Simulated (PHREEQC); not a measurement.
Solution (25 °C): 0.048 mol Na2S, 7.47e-05 mol HCl and 0.0067 mol NaAsO2 per kg of water. Closed to the air; pH follows from the charge balance.

The numbers come from PHREEQC with the ion-association model, wateq4f.dat.

### Question
The ionic strength comes out as 0.120 mol/kgw. What activity coefficients do Cl-, AsS(OH)(HS)-, Na+, H2AsO3-, HAsO3-2 get?

### Answer
Cl- 0.75, AsS(OH)(HS)- 0.77, Na+ 0.77, H2AsO3- 0.77, HAsO3-2 0.35.

This is a speciation only: nothing precipitates in the calculation. With this much S-2 the pH rests on the database's HS-/S-2 constant; if that pK is higher, the solution is more alkaline. The database's pK near 12.9 for HS-/S-2 is now thought far too low, so its S-2 is overstated. The polysulfide entries of wateq4f.dat were taken out for this run.
